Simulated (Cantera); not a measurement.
A Cantera script and its output.

```python
import numpy as np
import cantera as ct

gas = ct.Solution("gri30.yaml")
gas.TPX = 425, 13332, {'C2H6': 1, 'O2': 4.55, 'N2': 17.1}
flame = ct.FreeFlame(gas, width=0.16)
flame.set_refine_criteria(ratio=3, slope=0.08, curve=0.16)
flame.transport_model = "mixture-averaged"
flame.solve(loglevel=0, auto=True)
z, T = flame.grid, flame.T
thick = (T[-1] - T[0]) / np.gradient(T, z).max()
show = ['C2H6', 'O2', 'C2H2', 'H', 'CH4', 'OH']
print(f"laminar burning velocity  {flame.velocity[0] * 100:.3f} cm/s")
print(f"burnt temperature         {T[-1]:.1f} K")
print(f"thermal thickness         {thick * 1e3:.4f} mm")
print(f"grid points               {len(z)}")
z0 = z[flame.heat_release_rate.argmax()]
print(f"{'z/mm':>9s}{'T/K':>9s}{'u/(m/s)':>9s}" + "".join(f"{s:>11s}" for s in show))
rows = []
for k in (-3, -2, -1.5, -1, -0.5, -0.25, 0, 0.25, 0.5, 1, 2, 4, 8):
    zz = z0 + k * thick
    rows.append([k * thick, np.interp(zz, z, T), np.interp(zz, z, flame.velocity),
                 *(np.interp(zz, z, flame.X[gas.species_index(s)]) for s in show)])
    print(f"{rows[-1][0] * 1e3:9.3f}{rows[-1][1]:9.1f}{rows[-1][2]:9.3f}" + "".join(f"{x:11.3e}" for x in rows[-1][3:]))
```

Result:

```
laminar burning velocity  80.725 cm/s
burnt temperature         2066.3 K
thermal thickness         2.2418 mm
grid points               151
     z/mm      T/K  u/(m/s)       C2H6         O2       C2H2          H        CH4         OH
   -6.726    425.1    0.808  4.413e-02  2.008e-01  2.151e-09  2.754e-14  1.835e-07  7.332e-14
   -4.484    426.2    0.811  4.407e-02  2.005e-01  5.265e-08  2.846e-11  2.794e-06  1.800e-11
   -3.363    430.3    0.820  4.398e-02  1.999e-01  2.844e-07  1.497e-09  1.152e-05  3.766e-10
   -2.242    471.1    0.902  4.326e-02  1.963e-01  4.110e-06  2.712e-07  9.312e-05  1.195e-07
   -1.121    798.5    1.557  3.337e-02  1.690e-01  6.328e-05  4.297e-05  7.271e-04  2.363e-05
   -0.560   1172.3    2.327  1.670e-02  1.344e-01  1.766e-04  4.518e-04  1.280e-03  2.107e-04
    0.000   1530.3    3.082  1.722e-03  9.430e-02  2.877e-04  2.776e-03  8.526e-04  2.055e-03
    0.560   1656.2    3.342  1.252e-05  7.130e-02  5.244e-05  5.986e-03  1.282e-04  5.233e-03
    1.121   1682.9    3.388  2.641e-08  6.241e-02  1.912e-06  7.975e-03  9.570e-06  6.674e-03
    2.242   1711.8    3.428  2.749e-13  5.647e-02  1.440e-09  9.368e-03  4.003e-08  7.580e-03
    4.484   1749.0    3.486  2.914e-19  5.340e-02  6.124e-14  9.138e-03  1.017e-11  8.029e-03
    8.967   1798.3    3.572  1.721e-27  5.181e-02  4.331e-21  7.343e-03  6.758e-18  8.136e-03
   17.935   1860.7    3.680 -1.440e-32  5.039e-02  1.461e-24  4.954e-03  4.139e-19  7.906e-03
```

Detailed kinetics in Cantera: GRI-Mech 3.0 (53 species, 325 reactions). Burning velocities carry a grid error of a few per cent, more on coarse grids.
